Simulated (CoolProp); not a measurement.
A single-stage vapour-compression cycle with the fluid: evaporating at 320.15 K (dew point), condensing at 366.15 K (bubble point), superheat 10 K, subcooling 0 K, compressor efficiency 0.6, no pressure losses. The same conditions are run with several fluids, on thermodynamics alone (safety and materials aside).

Values from CoolProp's reference Helmholtz-energy equation of state of each fluid (trans-2-butene: Lemmon 2005; n-hexane: Thol 2019; c-C4F8 (RC318): Platzer 1990; n-pentane: Thol 2019; isopentane: Lemmon 2006; R1233zd(E): Akasaka 2022). The equations of Platzer and Polt are older, rougher fits.

Problem. Rank trans-2-butene, n-hexane, c-C4F8 (RC318), n-pentane, isopentane, R1233zd(E) by cooling COP, highest first.

Solution. n-hexane (3.38), n-pentane (3.32), R1233zd(E) (3.28), isopentane (3.25), trans-2-butene (3.23), c-C4F8 (RC318) (2.26)

```csv
fluid,pressure ratio,discharge temperature (K),refrigerating effect (kJ/kg),volumetric capacity (kJ/m³)
trans-2-butene,2.94,385.4,255,2580
n-hexane,4.23,373.2,255,398
c-C4F8 (RC318),2.97,368.8,43.9,2230
n-pentane,3.48,375.7,250,1000
isopentane,3.29,374.0,229,1210
R1233zd(E),3.33,384.4,128,1770
```
